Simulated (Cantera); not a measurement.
Silicon oxide and oxynitride deposition: Si2H6 + CO2

Input: 1 mol Si2H6, a varied amount of CO2, equilibrated at 10.0 mbar.

Method: chemical equilibrium by Gibbs-energy minimisation in Cantera with the NASA 1993 tables (ideal gas, pure condensed phases). Candidate condensed phases: C, C6H6, C7H8, C8H18, H2O, Si, SiC, SiO2; 123 gas species. The feed counts by its element totals alone. Mutual solubility and eutectic melting of coexisting phases are not modelled. The tables hold silica as quartz up to 1696 K and as liquid above; real silica turns to tridymite and cristobalite and melts near 1996 K. The numbers say what is thermodynamically allowed, not how fast it happens.

**Question.** Map the stable condensed phases over T = 1275, 1350, 1425, 1500, 1575, 1650, 1725, 1800, 1875, 1950, 2025 K and n(CO2) in mol = 0.15, 0.23, 0.36, 0.57, 0.9, 1.4, 2.2, 3.5, 5.6.

**Answer.** 
```
T in K \ n(CO2) in mol
         0.15 0.23 0.36 0.57  0.9  1.4  2.2  3.5  5.6
   2025     A    A    A    A    A    B    C    C    C
   1950     A    A    A    A    A    B    C    C    C
   1875     A    A    A    A    B    B    C    C    C
   1800     A    A    A    A    B    B    C    C    C
   1725     A    A    A    A    B    B    C    C    C
   1650     A    A    A    A    B    B    C    C    C
   1575     A    A    A    D    E    E    E    E    C
   1500     D    D    D    D    D    E    E    E    C
   1425     D    D    D    D    D    E    E    E    C
   1350     D    D    D    D    D    E    F    G    C
   1275     D    D    D    D    D    F    G    G    C
```
A: Si + SiC; B: SiC; C: SiO2; D: Si + SiC + SiO2; E: SiC + SiO2; F: C + SiC + SiO2; G: C + SiO2.
